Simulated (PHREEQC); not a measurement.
PHREEQC input (ion-association model, phreeqc.dat):

```
SOLUTION 1
  temp 25
  units mol/kgw
  pH 7 charge
  Cl 0.055
  K 0.055
  C(4) 1 CO2(g) -3.4
END
```

Output (species under 1e-10 mol/kgw left out):

```
Initial solution 1.

-----------------------------Solution composition------------------------------

	Elements           Molality       Moles

	C(4)              1.631e-05   1.631e-05  Equilibrium with CO2(g)
	Cl                5.500e-02   5.500e-02
	K                 5.500e-02   5.500e-02

----------------------------Description of solution----------------------------

                                       pH  =   5.603      Charge balance
                                       pe  =   4.000
    Specific Conductance (µS/cm,  25°C)  = 7136
                        Density (g/cm³)  =   0.99963
                               Volume (L)  =   1.00448
                        Activity of water  =   0.998
                 Ionic strength (mol/kgw)  =   5.500e-02
                       Mass of water (kg)  =   1.000e+00
                 Total alkalinity (eq/kg)  =   1.054e-14
                       Total CO2 (mol/kg)  =   1.631e-05
                       Temperature (°C)  =  25.00
                  Electrical balance (eq)  =  -1.058e-14
 Percent error, 100*(Cat-|An|)/(Cat+|An|)  =  -0.00
                               Iterations  =  16
                                  Total H  = 1.110124e+02
                                  Total O  = 5.550625e+01

----------------------------Distribution of species----------------------------

                                               Log       Log       Log    mole V
   Species          Molality    Activity  Molality  Activity     Gamma  cm³/mol

   H+              2.934e-06   2.494e-06    -5.532    -5.603    -0.071      0.00
   OH-             5.032e-09   4.051e-09    -8.298    -8.392    -0.094     -3.86
   H2O             5.551e+01   9.981e-01     1.744    -0.001     0.000     18.07
C(4)          1.631e-05
   CO2             1.338e-05   1.355e-05    -4.874    -4.868     0.006     34.43
   HCO3-           2.929e-06   2.411e-06    -5.533    -5.618    -0.084     25.00
Cl            5.500e-02
   Cl-             5.500e-02   4.445e-02    -1.260    -1.352    -0.093     18.26
K             5.500e-02
   K+              5.500e-02   4.436e-02    -1.260    -1.353    -0.093      9.18

------------------------------Saturation indices-------------------------------

  Phase               SI** log IAP   log K(298 K,   1 atm)

  CO2(g)           -3.40     -4.87   -1.47  CO2	 Pressure   0.0 atm, phi 1.000
  H2(g)           -19.26    -22.36   -3.10  H2
  H2O(g)           -1.50     -0.00    1.50  H2O
  O2(g)           -44.78    -47.67   -2.89  O2
  Sylvite          -3.61     -2.71    0.90  KCl

**For a gas, SI = log10(fugacity). Fugacity = pressure * phi / 1 atm.
  For ideal gases, phi = 1.
```

This is a speciation only: nothing precipitates in the calculation. Species that the database lacks are ignored. Rows of some solids may be left out of the saturation table. The pe isn't typed and stays at its default of 4, so the indices of metals, sulfur and redox gases mean little.
